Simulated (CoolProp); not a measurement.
CF3OCH3 (HFE-143m) along the isotherm 420 K: density (kg/m³) from the reference equation and from simpler models built on Tc = 377.9 K, pc = 3645 kPa, ω = 0.289; each cubic takes its own stable root.

The numbers come from the reference Helmholtz-energy equation of state, Akasaka 2012 in CoolProp.

```tsv
p (kPa)	phase	reference
22.8	gas	0.6542
40.5	gas	1.164
72	gas	2.073
128	gas	3.700
228	gas	6.637
405	gas	11.94
720	gas	21.74
1280	gas	40.42
2280	gas	78.89
4050	supercritical	173.6
7200	supercritical	497.3
```

How far does each simpler model (van der Waals, Peng-Robinson) lie from the reference over these 11 states: mean and median of the absolute difference, and the worst?


- van der Waals: mean 1.4 %, median 0.3 %, worst -10.7 % at 420 K and 7200 kPa
- Peng-Robinson: mean 1.2 %, median 0.2 %, worst -11.4 % at 420 K and 7200 kPa
